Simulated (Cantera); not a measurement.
Cantera with NASA thermochemical tables; ideal gases at 1 bar, condensed phases pure. Values are per mole of reaction as written; species without (g) are pure solids or liquids, kept so even where they would boil at 1 bar. TiC: taken at fixed stoichiometry.

4 TiC + 3 CCl4(g) = 7 C + 4 TiCl3(g), with ΔH° = -1133.6 kJ and ΔS° = 280.2 J/K at 300 K.

Question: How far is the shortcut ΔG° ≈ ΔH°(300 K) − T·ΔS°(300 K) from the full temperature-dependent value at 450, 525, 600, 675, 750, 825, 900, 975 K?

Answer: 
| T (K) | shortcut (kJ) | full (kJ) | difference (kJ) | difference in log10 K |
|---|---|---|---|---|
| 450 | -1259.7 | -1258.5 | -1.2 | 0.14 |
| 525 | -1280.7 | -1278.1 | -2.6 | 0.26 |
| 600 | -1301.7 | -1297.2 | -4.5 | 0.39 |
| 675 | -1322.7 | -1316.0 | -6.7 | 0.52 |
| 750 | -1343.8 | -1334.5 | -9.2 | 0.64 |
| 825 | -1364.8 | -1352.8 | -12.0 | 0.76 |
| 900 | -1385.8 | -1370.8 | -15.0 | 0.87 |
| 975 | -1406.8 | -1388.7 | -18.1 | 0.97 |
The shortcut ignores the heat-capacity change of the reaction.
